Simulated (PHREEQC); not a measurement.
Part of a PHREEQC output (ion-association model, wateq4f.dat) (species under 1e-09 mol/kgw left out):

```
Initial solution 1.

-----------------------------Solution composition------------------------------

	Elements           Molality       Moles

	K                 2.604e-02   2.604e-02
	P                 1.440e-05   1.440e-05
	Si                7.600e-05   7.600e-05

----------------------------Description of solution----------------------------

                                       pH  =  12.513      Charge balance
                                       pe  =   4.000
                        Activity of water  =   0.999
                 Ionic strength (mol/kgw)  =   2.609e-02
                       Mass of water (kg)  =   1.000e+00
                 Total alkalinity (eq/kg)  =   2.603e-02
                       Temperature (°C)  =  20.00
                  Electrical balance (eq)  =   3.684e-14
 Percent error, 100*(Cat-|An|)/(Cat+|An|)  =   0.00
                               Iterations  =  11
                                  Total H  = 1.110386e+02
                                  Total O  = 5.553249e+01

----------------------------Distribution of species----------------------------

                                               Log       Log       Log    mole V
   Species          Molality    Activity  Molality  Activity     Gamma  cm³/mol

   OH-             2.591e-02   2.211e-02    -1.586    -1.655    -0.069     (0)
   H2O             5.551e+01   9.991e-01     1.744    -0.000     0.000     18.05
K             2.604e-02
   K+              2.604e-02   2.224e-02    -1.584    -1.653    -0.069     (0)
   KHPO4-          1.044e-07   9.016e-08    -6.981    -7.045    -0.064     (0)
P             1.440e-05
   PO4-3           1.053e-05   2.760e-06    -4.978    -5.559    -0.581     (0)
   HPO4-2          3.769e-06   2.079e-06    -5.424    -5.682    -0.258     (0)
   KHPO4-          1.044e-07   9.016e-08    -6.981    -7.045    -0.064     (0)
Si            7.600e-05
   H3SiO4-         6.100e-05   5.223e-05    -4.215    -4.282    -0.067     (0)
   H2SiO4-2        1.487e-05   8.281e-06    -4.828    -5.082    -0.254     (0)
   H4SiO4          1.293e-07   1.301e-07    -6.888    -6.886     0.003     (0)

------------------------------Saturation indices-------------------------------

  Phase               SI** log IAP   log K(293 K,   1 atm)

  Chalcedony       -3.27     -6.89   -3.61  SiO2
  Cristobalite     -3.23     -6.89   -3.66  SiO2
  H2(g)           -33.03    -36.15   -3.13  H2
  H2O(g)           -1.64     -0.00    1.64  H2O
  O2(g)           -18.86    -21.71   -2.85  O2
  Quartz           -2.83     -6.89   -4.06  SiO2
  Silicagel        -3.81     -6.89   -3.07  SiO2
  SiO2(a)          -4.13     -6.89   -2.75  SiO2

**For a gas, SI = log10(fugacity). Fugacity = pressure * phi / 1 atm.
  For ideal gases, phi = 1.
```

Q: What share of the Si does its main species hold, and what mean charge does dissolved Si carry?

A: H3SiO4- holds 80 % of the Si; over all its species the charge per Si is -1.19.

This is a speciation only: nothing precipitates in the calculation. H3PO4, which wateq4f.dat lacks, is added to it with the constant of phreeqc.dat. Rows of some solids may be left out of the saturation table. The pe isn't typed and stays at its default of 4, so the indices of metals, sulfur and redox gases mean little.
